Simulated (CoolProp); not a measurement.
A single-stage vapour-compression cycle with the fluid: evaporating at 200.15 K (dew point), condensing at 254.15 K (bubble point), superheat 10 K, subcooling 2 K, compressor efficiency 0.75, no pressure losses. The same conditions are run with several fluids, on thermodynamics alone (safety and materials aside).

Computed with CoolProp (reference Helmholtz-energy equation of state of each fluid (hydrogen sulfide: Lemmon 2006; hydrogen chloride: Thol 2018; CH3F (R41): Lemmon 2006; R125: Lemmon 2005; CHF3 (R23): Penoncello 2003; propylene: Lemmon 2013)).

```
fluid              cooling COP  pressure ratio  discharge temperature (K)  refrigerating effect (kJ/kg)  volumetric capacity (kJ/m³)
-----------------  -----------  --------------  -------------------------  ----------------------------  ---------------------------
hydrogen sulfide          2.11            11.1                      431.6                           467                          468
hydrogen chloride         2.01            7.96                      430.2                           349                         1450
CH3F (R41)                2.07            8.70                      380.2                           379                         1040
R125                      2.18            14.1                      295.4                           125                          216
CHF3 (R23)                2.04            8.66                      337.7                           169                         1180
propylene                 2.25            11.7                      327.0                           363                          239
```
